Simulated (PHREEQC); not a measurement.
PHREEQC input (Pitzer model, pitzer.dat):

```
SOLUTION 1
  temp 20
  units mol/kgw
  pH 7 charge
  Br 4.4
  Li 1.3
  Cl 0.036
  Ba 0.018
  K 3.1
END
```

Output:

```
Initial solution 1.

-----------------------------Solution composition------------------------------

	Elements           Molality       Moles

	Ba                1.800e-02   1.800e-02
	Br                4.400e+00   4.400e+00
	Cl                3.600e-02   3.600e-02
	K                 3.100e+00   3.100e+00
	Li                1.300e+00   1.300e+00

----------------------------Description of solution----------------------------

                                       pH  =   6.633      Charge balance
                                       pe  =   4.000
    Specific Conductance (µS/cm,  20°C)  = 211876
                        Density (g/cm³)  =   1.29040
                               Volume (L)  =   1.15124
                        Activity of water  =   0.827
                 Ionic strength (mol/kgw)  =   4.454e+00
                       Mass of water (kg)  =   1.000e+00
                 Total alkalinity (eq/kg)  =   1.079e-15
                       Temperature (°C)  =  20.00
                  Electrical balance (eq)  =  -2.257e-14
 Percent error, 100*(Cat-|An|)/(Cat+|An|)  =  -0.00
                               Iterations  =   6
                         Gamma iterations  =   4
                      Osmotic coefficient  =   1.19092
                         Density of water  =   0.99820
                                  Total H  = 1.110124e+02
                                  Total O  = 5.550622e+01

----------------------------Distribution of species----------------------------

                                                    MacInnes  MacInnes
                                MacInnes       Log       Log       Log    mole V
   Species          Molality    Activity  Molality  Activity     Gamma  cm³/mol

   OH-             7.150e-08   2.430e-08    -7.146    -7.614    -0.469      2.40
   H+              7.150e-08   2.330e-07    -7.146    -6.633     0.513      0.00
   H2O             5.551e+01   8.270e-01     1.744    -0.082     0.000     18.05
Ba            1.800e-02
   Ba+2            1.800e-02   1.105e-02    -1.745    -1.957    -0.212     -7.66
Br            4.400e+00
   Br-             4.400e+00   2.813e+00     0.643     0.449    -0.194     25.77
Cl            3.600e-02
   Cl-             3.600e-02   2.076e-02    -1.444    -1.683    -0.239     19.68
K             3.100e+00
   K+              3.100e+00   2.635e+00     0.491     0.421    -0.071     11.39
Li            1.300e+00
   Li+             1.300e+00   3.884e+00     0.114     0.589     0.475      0.13

------------------------------Saturation indices-------------------------------

  Phase               SI** log IAP   log K(293 K,   1 atm)

  H2O(g)           -1.72     -0.08    1.63  H2O
  Sylvite          -2.11     -1.26    0.84  KCl

**For a gas, SI = log10(fugacity). Fugacity = pressure * phi / 1 atm.
  For ideal gases, phi = 1.
```

Precipitation was switched off in this run. Rows of some solids may be left out of the saturation table. The pe isn't typed and stays at its default of 4, so the indices of metals, sulfur and redox gases mean little.
